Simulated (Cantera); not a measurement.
A perfectly stirred reactor is fed with C2H6 : O2 : N2 = 1 : 3.18 : 12 (molar parts), equivalence ratio 1.1, at 0.630 bar; it is adiabatic with a 775 K inlet, and is followed from long to short residence time, starting on the burning branch (τ in s: 0.2, 0.056, 0.016, 0.0046, 0.0013, 0.00038, 0.00011, 3.1e-05, 8.9e-06).

Model: GRI-Mech 3.0 (53 species, 325 reactions), integrated in Cantera.

Predict: blow-out, bracketed by the residence times tried; x(C2H6) at τ = 0.200 s; x(O2) at τ = 0.200 s; x(CH4) at τ = 0.200 s; x(HO2) at τ = 0.200 s; x(CH2CO) at τ = 0.200 s; x(C2H6) at τ = 1.30 ms; x(O2) at τ = 1.30 ms; x(CH4) at τ = 1.30 ms; x(HO2) at τ = 1.30 ms; x(CH2CO) at τ = 1.30 ms.


| Property | Value |
|---|---|
| blow-out, bracketed by the residence times tried | burning at 0.110 ms, out at 31.0 µs |
| x(C2H6) at τ = 0.200 s | 5.87e-8 |
| x(O2) at τ = 0.200 s | 0.00562 |
| x(CH4) at τ = 0.200 s | 1.34e-7 |
| x(HO2) at τ = 0.200 s | 9.56e-7 |
| x(CH2CO) at τ = 0.200 s | 2.19e-8 |
| x(C2H6) at τ = 1.30 ms | 8.36e-6 |
| x(O2) at τ = 1.30 ms | 0.0141 |
| x(CH4) at τ = 1.30 ms | 3.71e-6 |
| x(HO2) at τ = 1.30 ms | 2.11e-6 |
| x(CH2CO) at τ = 1.30 ms | 3.79e-6 |
